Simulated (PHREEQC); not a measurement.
Part of a PHREEQC output (ion-association model, wateq4f.dat) (species under 1e-09 mol/kgw left out):

```
Initial solution 1.

-----------------------------Solution composition------------------------------

	Elements           Molality       Moles

	B                 2.400e-01   2.400e-01
	Cu(2)             1.200e-01   1.200e-01
	F                 9.600e-01   9.600e-01
	N(5)              1.300e-01   1.300e-01
	Na                1.140e-03   1.140e-03
	S(6)              5.700e-04   5.700e-04

----------------------------Description of solution----------------------------

                                       pH  =   1.013      Charge balance
                                       pe  =   4.000
                        Activity of water  =   0.989
                 Ionic strength (mol/kgw)  =   4.876e-01
                       Mass of water (kg)  =   1.000e+00
                 Total alkalinity (eq/kg)  =  -8.500e-01
                       Temperature (°C)  =  25.00
                  Electrical balance (eq)  =  -2.989e-14
 Percent error, 100*(Cat-|An|)/(Cat+|An|)  =  -0.00
                               Iterations  =  11
                                  Total H  = 1.111717e+02
                                  Total O  = 5.591314e+01

----------------------------Distribution of species----------------------------

                                               Log       Log       Log    mole V
   Species          Molality    Activity  Molality  Activity     Gamma  cm³/mol

   H+              1.269e-01   9.711e-02    -0.897    -1.013    -0.116      0.00
   H2O             5.551e+01   9.892e-01     1.744    -0.005     0.000     18.07
B             2.400e-01
   BF4-            2.318e-01   1.377e-01    -0.635    -0.861    -0.226     (0)
   BF3OH-          4.743e-03   2.816e-03    -2.324    -2.550    -0.226     (0)
   H3BO3           3.058e-03   3.422e-03    -2.515    -2.466     0.049     (0)
   BF2(OH)2-       3.605e-04   2.141e-04    -3.443    -3.669    -0.226     (0)
   BF(OH)3-        2.804e-07   1.665e-07    -6.552    -6.779    -0.226     (0)
Cu(2)         1.200e-01
   Cu+2            1.198e-01   3.012e-02    -0.922    -1.521    -0.599     (0)
   CuSO4           1.281e-04   1.433e-04    -3.892    -3.844     0.049     (0)
   CuF+            9.144e-05   6.700e-05    -4.039    -4.174    -0.135     (0)
   CuOH+           4.706e-09   3.068e-09    -8.327    -8.513    -0.186     (0)
F             9.600e-01
   BF4-            2.318e-01   1.377e-01    -0.635    -0.861    -0.226     (0)
   HF              1.591e-02   1.780e-02    -1.798    -1.750     0.049     (0)
   BF3OH-          4.743e-03   2.816e-03    -2.324    -2.550    -0.226     (0)
   H2F2            7.381e-04   8.258e-04    -3.132    -3.083     0.049     (0)
   BF2(OH)2-       3.605e-04   2.141e-04    -3.443    -3.669    -0.226     (0)
   F-              1.926e-04   1.222e-04    -3.715    -3.913    -0.198     (0)
   CuF+            9.144e-05   6.700e-05    -4.039    -4.174    -0.135     (0)
   HF2-            1.316e-05   8.348e-06    -4.881    -5.078    -0.198     (0)
   BF(OH)3-        2.804e-07   1.665e-07    -6.552    -6.779    -0.226     (0)
   NaF             5.082e-08   5.686e-08    -7.294    -7.245     0.049     (0)
N(5)          1.300e-01
   NO3-            1.300e-01   7.998e-02    -0.886    -1.097    -0.211     (0)
Na            1.140e-03
   Na+             1.140e-03   8.085e-04    -2.943    -3.092    -0.149     (0)
   NaSO4-          1.362e-07   9.443e-08    -6.866    -7.025    -0.159     (0)
   NaF             5.082e-08   5.686e-08    -7.294    -7.245     0.049     (0)
S(6)          5.700e-04
   HSO4-           3.294e-04   2.200e-04    -3.482    -3.657    -0.175     (0)
   CuSO4           1.281e-04   1.433e-04    -3.892    -3.844     0.049     (0)
   SO4-2           1.123e-04   2.331e-05    -3.949    -4.633    -0.683     (0)
   NaSO4-          1.362e-07   9.443e-08    -6.866    -7.025    -0.159     (0)

------------------------------Saturation indices-------------------------------

  Phase               SI** log IAP   log K(298 K,   1 atm)

  Antlerite       -13.45     -5.16    8.29  Cu3(OH)4SO4
  Brochantite     -20.01     -4.67   15.34  Cu4(OH)6SO4
  Chalcanthite     -3.54     -6.18   -2.64  CuSO4:5H2O
  Cu(OH)2          -8.15      0.49    8.64  Cu(OH)2
  Cu2(OH)3NO3     -10.36     -1.12    9.24  Cu2(OH)3NO3
  CuF2             -8.73     -9.35   -0.62  CuF2
  CuF2:2H2O        -4.81     -9.36   -4.55  CuF2:2H2O
  CuOCuSO4        -17.18     -5.65   11.53  CuO:CuSO4
  CuSO4            -9.16     -6.15    3.01  CuSO4
  H2(g)           -10.03    -13.18   -3.15  H2
  H2O(g)           -1.51     -0.00    1.51  H2O
  Langite         -21.46     -4.67   16.79  Cu4(OH)6SO4:H2O
  Mirabilite       -9.75    -10.86   -1.11  Na2SO4:10H2O
  O2(g)           -63.15    -66.04   -2.89  O2
  Tenorite         -7.12      0.50    7.62  CuO
  Thenardite      -10.64    -10.82   -0.18  Na2SO4

**For a gas, SI = log10(fugacity). Fugacity = pressure * phi / 1 atm.
  For ideal gases, phi = 1.
```

### Question
What share of the S does its main species hold, and what mean charge does dissolved S carry?

### Answer
HSO4- holds 58 % of the S; over all its species the charge per S is -0.97.

No solid was allowed to form. Complexes and solids missing from the database can't appear. Real BF4- forms and hydrolyses slowly; the run takes it at equilibrium. Rows of some solids may be left out of the saturation table. The pe isn't typed and stays at its default of 4, so the indices of metals, sulfur and redox gases mean little.
